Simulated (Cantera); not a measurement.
Cantera run:

```python
import numpy as np
import cantera as ct

gas_names = """
    F FO FO2 F2 F2O FS2F,fluorodisu H HF HNO HNO2 HNO3 HOF HO2 HSO3F H2 H2F2 H2O H2O2 H2S H2SO4 H3F3
    H4F4 H5F5 H6F6 H7F7 N NF NF2 NF3 NH NH2 NH3 NH2OH NO NO2 NO3 N2 N2H2 N2H4 N2O O OH O2 O3 S SF SF2
    SF3 SF4 SF5 SF6 SH SN SO SOF2 SO2 SO2F2 SO3 S2 S2F2,thiothiony S2O S8
""".split()
cond_names = """
    H2O(s) H2O(L) H2SO4(L) S(cr1) S(cr2) S(L)
""".split()


def load(file, names, dense=False):
    # The tables refer to 1 bar. Condensed volumes are neglected.
    table = {s.name: s for s in ct.Species.list_from_file(file)}
    out = []
    for n in names:
        d = dict(table[n].input_data)
        d["thermo"] = dict(d["thermo"], **{"reference-pressure": 1e5})
        if dense:
            d["equation-of-state"] = {"model": "constant-volume", "density": "1e6 g/cm^3"}
        out.append(ct.Species.from_dict(d))
    return out


gas = ct.Solution(thermo="ideal-gas", species=load("nasa_gas.yaml", gas_names))
cond = {s.name: ct.Solution(thermo="fixed-stoichiometry", species=[s], name=s.name)
        for s in load("nasa_condensed.yaml", cond_names, dense=True)}
atoms = {
    'NF3': {'N': 1, 'F': 3},
    'SO2': {'S': 1, 'O': 2},
    'H2': {'H': 2},
}
top_T = {}  # K; cautious upper limits of use, not melting points


def equilibrate(T, P, feed):
    n = {}
    for name, mol in feed.items():
        for a, k in atoms[name].items():
            n[a] = n.get(a, 0.0) + k * mol
    gas.TPX = T, P, n
    mass = sum(n.values()) * gas.mean_molecular_weight
    gas.equilibrate("TP")
    valid = [c for c in cond.values() if c.min_temp <= T <= top_T.get(c.name, c.max_temp)]
    mix = ct.Mixture([(gas, mass / gas.mean_molecular_weight)] + [(c, 0.0) for c in valid])
    mix.T, mix.P = T, P
    mix.equilibrate("TP", solver="vcs", rtol=1e-11, max_steps=5000)
    return mix


results = []
feed = {'NF3': 1, 'SO2': 0.0047, 'H2': 0.23}  # mol
P = 10000  # Pa
for T in [1948, 2148, 2348, 2548, 2748, 2948, 3148, 3348]:
    mix = equilibrate(T, P, feed)
    results.append((T, P, feed, dict(zip(mix.species_names, mix.species_moles))))

top = {s: max(r[3][s] / sum(r[3][g] for g in gas_names) for r in results) for s in gas_names}
cols = sorted((s for s in top if top[s] > 0.0001), key=lambda s: -top[s])[:9]
seen = [c for c in cond_names if any(r[3].get(c, 0) > 1e-12 for r in results)]
print("log10 of partial pressures in bar; condensed amounts in mol")
print(f"{'T/K':>10s}" + "".join(f"{s[:9]:>10s}" for s in cols + seen))
for T, P, feed, n in results:
    ng = sum(n[g] for g in gas_names)
    print(f"{T:10.4g}" + "".join(f"{np.log10(max(n[s] / ng * P / 1e5, 1e-99)):10.3f}" for s in cols)
          + "".join(f"{n.get(c, 0):10.4g}" for c in seen))
```

Output:

```
log10 of partial pressures in bar; condensed amounts in mol
       T/K         F        N2        HF         H         O         S        O2      SOF2       SO2
      1948    -1.141    -1.845    -1.881   -10.114    -5.406    -9.378    -4.107    -4.197    -4.950
      2148    -1.141    -1.846    -1.881    -8.644    -4.850    -7.167    -4.271    -4.533    -4.348
      2348    -1.140    -1.846    -1.882    -7.421    -4.421    -5.693    -4.471    -5.205    -4.273
      2548    -1.140    -1.846    -1.882    -6.388    -4.069    -4.755    -4.661    -6.087    -4.537
      2748    -1.141    -1.847    -1.883    -5.503    -3.817    -4.243    -4.922    -7.180    -5.150
      2948    -1.141    -1.847    -1.884    -4.737    -3.684    -4.008    -5.318    -8.418    -6.060
      3148    -1.141    -1.847    -1.886    -4.069    -3.629    -3.922    -5.786    -9.678    -7.094
      3348    -1.140    -1.849    -1.895    -3.488    -3.607    -3.894    -6.252   -10.862    -8.108
```

Cantera equilibrium calculation (NASA polynomials, part measured and part estimated; ideal gas, pure solids and liquids). The tables' values for SOF2, SF3 are old estimates; treat these amounts as uncertain.
